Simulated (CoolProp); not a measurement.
The fluid at 293.15 K and 8.41 MPa flows at 19 m/s in a round tube of 6 mm bore and 1.5 µm roughness, fully developed (64/Re and Nu = 3.66 if laminar; Colebrook and Gnielinski if turbulent). The same conditions are run with several fluids, on thermodynamics alone (safety and materials aside).

Computed with CoolProp (reference Helmholtz-energy equation of state of each fluid (CHF3 (R23): Penoncello 2003; ethanol: Schroeder 2014; R236FA: Pan 2012; R134a: Tillner-Roth 1994; toluene: Lemmon 2006)).

```
fluid       Reynolds number  Darcy friction factor  pressure drop (Pa/m)  heat-transfer coefficient (W/(m² K))  mass flow (kg/h)
----------  ---------------  ---------------------  --------------------  ------------------------------------  ----------------
CHF3 (R23)          1340000                      …                443000                                 47000                 …
ethanol               72400                 0.0203                487000                                 19200              1540
R236FA               459000                      …                678000                                 29600              2730
R134a                614000                 0.0156                     …                                 36100              2440
toluene              158000                 0.0180                472000                                     …                 …
```

### Question
Complete the blanks.

### Answer

- CHF3 (R23), Darcy friction factor: 0.0150
- CHF3 (R23), mass flow (kg/h): 1900
- R236FA, Darcy friction factor: 0.0160
- R134a, pressure drop (Pa/m): 594000
- toluene, heat-transfer coefficient (W/(m² K)): 22400
- toluene, mass flow (kg/h): 1690

Transport values come from each fluid's own correlations; those of R236FA, R134a are estimates that may be off by 10 % or more.
